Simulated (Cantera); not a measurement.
A Cantera script and what it prints.

```python
import numpy as np
import cantera as ct

gas_names = """
    O2 F2
""".split()
cond_names = """
    Cu(cr) CuF2(L) CuO(s) Cu2O(s)
""".split()


def load(file, names, dense=False):
    # The tables refer to 1 bar. Condensed volumes are neglected.
    table = {s.name: s for s in ct.Species.list_from_file(file)}
    out = []
    for n in names:
        d = dict(table[n].input_data)
        d["thermo"] = dict(d["thermo"], **{"reference-pressure": 1e5})
        if dense:
            d["equation-of-state"] = {"model": "constant-volume", "density": "1e6 g/cm^3"}
        out.append(ct.Species.from_dict(d))
    return out


species = {s.name: s for s in load("nasa_gas.yaml", gas_names) + load("nasa_condensed.yaml", cond_names)}
T = 1325
g = {n: (s.thermo.h(T) - T * s.thermo.s(T)) / (ct.gas_constant * T * np.log(10)) for n, s in species.items()}
valid = cond_names  # the entries whose range holds T


def stable(la, lb):
    # potentials (over RT ln 10) of the two non-metals from log10 p(O2) and log10 p(F2) in bar
    mu = {}
    mu["O"] = (g["O2"] + la) / 2
    mu["F"] = (g["F2"] + lb) / 2
    cost = {}
    for n in valid:
        c = species[n].composition
        cost[n] = (g[n] - sum(c.get(e, 0) * m for e, m in mu.items())) / c["Cu"]
    return min(cost, key=cost.get)


results = []
for lb in [0, -1.2, -2.4, -3.5, -4.7, -5.9, -7.1, -8.3, -9.5, -10.6, -11.8, -13]:
    row = [stable(la, lb) for la in [-17, -16, -15, -14, -13, -12, -11, -10, -9, -8, -7, -6, -5, -4, -3, -2, -1, 0]]
    results.append(row)
    print(f"{lb:6.1f}  " + " ".join(f"{valid.index(n):x}" for n in row))
print("key: " + ", ".join(f"{i:x} {n}" for i, n in enumerate(valid)))
```

It prints:

```
   0.0  1 1 1 1 1 1 1 1 1 1 1 1 1 1 1 1 1 1
  -1.2  1 1 1 1 1 1 1 1 1 1 1 1 1 1 1 1 1 1
  -2.4  1 1 1 1 1 1 1 1 1 1 1 1 1 1 1 1 1 1
  -3.5  1 1 1 1 1 1 1 1 1 1 1 1 1 1 1 1 1 1
  -4.7  1 1 1 1 1 1 1 1 1 1 1 1 1 1 1 1 1 1
  -5.9  1 1 1 1 1 1 1 1 1 1 1 1 1 1 1 1 1 1
  -7.1  1 1 1 1 1 1 1 1 1 1 1 1 1 1 1 1 1 1
  -8.3  1 1 1 1 1 1 1 1 1 1 1 1 1 1 1 1 1 1
  -9.5  1 1 1 1 1 1 1 1 1 1 1 1 1 1 1 1 1 1
 -10.6  1 1 1 1 1 1 1 1 1 1 1 1 1 1 1 1 1 1
 -11.8  1 1 1 1 1 1 1 1 1 1 1 1 1 1 1 1 1 1
 -13.0  1 1 1 1 1 1 1 1 1 1 1 1 1 1 1 1 3 2
key: 0 Cu(cr), 1 CuF2(L), 2 CuO(s), 3 Cu2O(s)
```

Source: NASA polynomial tables (part measured, part estimated), evaluated in Cantera.
